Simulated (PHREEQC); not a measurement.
PHREEQC input (ion-association model, phreeqc.dat):

```
SOLUTION 1
  temp 20
  units mol/kgw
  pH 7 charge
  S(6) 0.015
  Zn 0.015
  Na 0.00033
  Cl 0.0082
END
```

Output (species under 1e-08 mol/kgw left out):

```
Initial solution 1.

-----------------------------Solution composition------------------------------

	Elements           Molality       Moles

	Cl                8.200e-03   8.200e-03
	Na                3.300e-04   3.300e-04
	S(6)              1.500e-02   1.500e-02
	Zn                1.500e-02   1.500e-02

----------------------------Description of solution----------------------------

                                       pH  =   2.301      Charge balance
                                       pe  =   4.000
    Specific Conductance (µS/cm,  20°C)  = 3803
                        Density (g/cm³)  =   1.00075
                               Volume (L)  =   1.00198
                        Activity of water  =   0.999
                 Ionic strength (mol/kgw)  =   4.570e-02
                       Mass of water (kg)  =   1.000e+00
                 Total alkalinity (eq/kg)  =  -7.870e-03
                       Temperature (°C)  =  20.00
                  Electrical balance (eq)  =   1.686e-11
 Percent error, 100*(Cat-|An|)/(Cat+|An|)  =   0.00
                               Iterations  =  10
                                  Total H  = 1.110203e+02
                                  Total O  = 5.556622e+01

----------------------------Distribution of species----------------------------

                                               Log       Log       Log    mole V
   Species          Molality    Activity  Molality  Activity     Gamma  cm³/mol

   H+              5.832e-03   5.006e-03    -2.234    -2.301    -0.066      0.00
   H2O             5.551e+01   9.993e-01     1.744    -0.000     0.000     18.05
Cl            8.200e-03
   Cl-             8.113e-03   6.664e-03    -2.091    -2.176    -0.085     18.07
   ZnCl+           8.622e-05   7.099e-05    -4.064    -4.149    -0.084    -19.21
   ZnCl2           4.803e-07   4.853e-07    -6.319    -6.314     0.005    112.53
Na            3.300e-04
   Na+             3.240e-04   2.693e-04    -3.490    -3.570    -0.080     -1.50
   NaSO4-          6.037e-06   5.039e-06    -5.219    -5.298    -0.078     15.46
S(6)          1.500e-02
   SO4-2           8.097e-03   3.857e-03    -2.092    -2.414    -0.322     14.45
   ZnSO4           4.260e-03   4.306e-03    -2.371    -2.366     0.005     22.58
   HSO4-           2.038e-03   1.687e-03    -2.691    -2.773    -0.082     40.07
   Zn(SO4)2-2      2.991e-04   1.404e-04    -3.524    -3.853    -0.329    -16.62
   NaSO4-          6.037e-06   5.039e-06    -5.219    -5.298    -0.078     15.46
Zn            1.500e-02
   Zn+2            1.035e-02   4.952e-03    -1.985    -2.305    -0.320    -24.55
   ZnSO4           4.260e-03   4.306e-03    -2.371    -2.366     0.005     22.58
   Zn(SO4)2-2      2.991e-04   1.404e-04    -3.524    -3.853    -0.329    -16.62
   ZnCl+           8.622e-05   7.099e-05    -4.064    -4.149    -0.084    -19.21
   ZnCl2           4.803e-07   4.853e-07    -6.319    -6.314     0.005    112.53

------------------------------Saturation indices-------------------------------

  Phase               SI** log IAP   log K(293 K,   1 atm)

  H2(g)           -12.64    -15.73   -3.09  H2
  H2O(g)           -1.63     -0.00    1.63  H2O
  Halite           -7.31     -5.75    1.57  NaCl
  O2(g)           -59.71    -62.56   -2.85  O2
  Zn(OH)2(e)       -9.20      2.30   11.50  Zn(OH)2

**For a gas, SI = log10(fugacity). Fugacity = pressure * phi / 1 atm.
  For ideal gases, phi = 1.
```

Precipitation was switched off in this run. Complexes and solids missing from the database can't appear. Rows of some solids may be left out of the saturation table. The pe isn't typed and stays at its default of 4, so the indices of metals, sulfur and redox gases mean little.
